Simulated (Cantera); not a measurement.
# Premixed flame

A freely propagating, adiabatic, planar premixed flame of 6.16 % C2H4, 19.7 % O2, 73.9 % N2, 0.246 % H2, equivalence ratio 0.95, unburnt at 375 K and 77000 Pa; mixture-averaged transport, grid criteria slope 0.08 and curve 0.16, no radiation.

Cantera simulation using GRI-Mech 3.0 (53 species, 325 reactions); the numbers are that mechanism's predictions, not measurements. GRI-Mech 3.0 was tuned for natural gas; its chemistry of ethylene as a main component is partial and can be far from experiment. Burning velocities carry a grid error of a few per cent, more on coarse grids.

```
z (mm)   T (K)  u (m/s)   x C2H4    x O2       x H      x CO    x HCN    x C2H6
-------  -----  -------  -------  ------  --------  --------  -------  --------
-0.964     375     1.21   0.0616   0.197     <1e-8   1.48e-7    <1e-8     <1e-8
-0.643     375     1.21   0.0616   0.196     <1e-8   5.12e-6    <1e-8   1.19e-8
-0.482     376     1.21   0.0615   0.196     <1e-8   3.32e-5    <1e-8   1.10e-7
-0.321     389     1.26   0.0612   0.195     <1e-8  0.000480    <1e-8   2.96e-6
-0.161     664     2.17   0.0528   0.175   3.51e-5    0.0124  1.04e-7  0.000198
-0.0803   1126     3.75   0.0325   0.136  0.000926    0.0384  4.75e-7  0.000316
0         1554     5.26  0.00971  0.0912   0.00372    0.0674  1.35e-6   5.60e-5
0.0803    1773     6.04  0.00102  0.0619   0.00714    0.0773  1.99e-6   1.35e-6
0.161     1840     6.26  4.38e-5  0.0482   0.00969    0.0709  1.28e-6     <1e-8
0.321     1891     6.39  4.95e-8  0.0386    0.0118    0.0558  2.33e-7     <1e-8
0.643     1955     6.56    <1e-8  0.0333    0.0117    0.0435    <1e-8     <1e-8
1.29      2034     6.78    <1e-8  0.0303   0.00917    0.0381    <1e-8     <1e-8
2.57      2125     7.04    <1e-8  0.0275   0.00603    0.0340    <1e-8     <1e-8
```
x: mole fraction of selected species; z is measured from the peak of heat release.

```yaml
laminar_burning_velocity: 121 cm/s
thermal_thickness: 0.321 mm
peak x(H): 0.0121
peak x(CO): 0.0774
peak x(HCN): 2.00e-6
peak x(C2H6): 0.000353
```
